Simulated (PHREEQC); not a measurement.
PHREEQC input (ion-association model, phreeqc.dat):

```
SOLUTION 1
  temp 82
  units mmol/kgw
  pH 7 charge
  N(5) 2.4
  Cl 21.5
  Al 3.5
  Mg 5.5
END
```

Output:

```
Initial solution 1.

-----------------------------Solution composition------------------------------

	Elements           Molality       Moles

	Al                3.500e-03   3.500e-03
	Cl                2.150e-02   2.150e-02
	Mg                5.500e-03   5.500e-03
	N(5)              2.400e-03   2.400e-03

----------------------------Description of solution----------------------------

                                       pH  =   2.651      Charge balance
                                       pe  =   4.000
    Specific Conductance (µS/cm,  82°C)  = 8287
                        Density (g/cm³)  =   0.97148
                               Volume (L)  =   1.03054
                        Activity of water  =   0.999
                 Ionic strength (mol/kgw)  =   3.946e-02
                       Mass of water (kg)  =   1.000e+00
                 Total alkalinity (eq/kg)  =  -2.400e-03
                       Temperature (°C)  =  82.00
                  Electrical balance (eq)  =  -9.134e-17
 Percent error, 100*(Cat-|An|)/(Cat+|An|)  =  -0.00
                               Iterations  =  12
                                  Total H  = 1.110153e+02
                                  Total O  = 5.551365e+01

----------------------------Distribution of species----------------------------

                                               Log       Log       Log    mole V
   Species          Molality    Activity  Molality  Activity     Gamma  cm³/mol

   H+              2.629e-03   2.232e-03    -2.580    -2.651    -0.071      0.00
   OH-             1.559e-10   1.260e-10    -9.807    -9.899    -0.092     -4.44
   H2O             5.551e+01   9.994e-01     1.744    -0.000     0.000     18.56
Al            3.500e-03
   Al+3            3.285e-03   7.542e-04    -2.483    -3.122    -0.639    -45.74
   AlOH+2          2.004e-04   9.277e-05    -3.698    -4.033    -0.334    -29.76
   Al(OH)2+        1.411e-05   1.164e-05    -4.851    -4.934    -0.084     (0)
   Al(OH)3         1.310e-08   1.322e-08    -7.883    -7.879     0.004     (0)
   Al(OH)4-        6.121e-11   5.004e-11   -10.213   -10.301    -0.088     (0)
Cl            2.150e-02
   Cl-             2.150e-02   1.744e-02    -1.668    -1.759    -0.091     17.52
H(0)          4.341e-17
   H2              2.171e-17   2.190e-17   -16.663   -16.659     0.004     28.57
Mg            5.500e-03
   Mg+2            5.500e-03   2.603e-03    -2.260    -2.585    -0.325    -23.48
   MgOH+           3.822e-10   3.184e-10    -9.418    -9.497    -0.079     (0)
N(5)          2.400e-03
   NO3-            2.400e-03   1.929e-03    -2.620    -2.715    -0.095     32.39
O(0)          0.000e+00
   O2              0.000e+00   0.000e+00   -43.623   -43.619     0.004     33.25

------------------------------Saturation indices-------------------------------

  Phase               SI** log IAP   log K(355 K,   1 atm)

  Al(OH)3(a)       -2.85      4.83    7.68  Al(OH)3
  Gibbsite         -0.60      4.83    5.43  Al(OH)3
  H2(g)           -13.53    -16.66   -3.13  H2
  H2O(g)           -0.30     -0.00    0.30  H2O
  O2(g)           -40.51    -43.62   -3.11  O2

**For a gas, SI = log10(fugacity). Fugacity = pressure * phi / 1 atm.
  For ideal gases, phi = 1.
```

This is a speciation only: nothing precipitates in the calculation. Constants without temperature data keep their 25 °C values here. Rows of some solids may be left out of the saturation table. The pe isn't typed and stays at its default of 4, so the indices of metals, sulfur and redox gases mean little. Solids whose constants lack an enthalpy keep their 25 °C log K in the table.
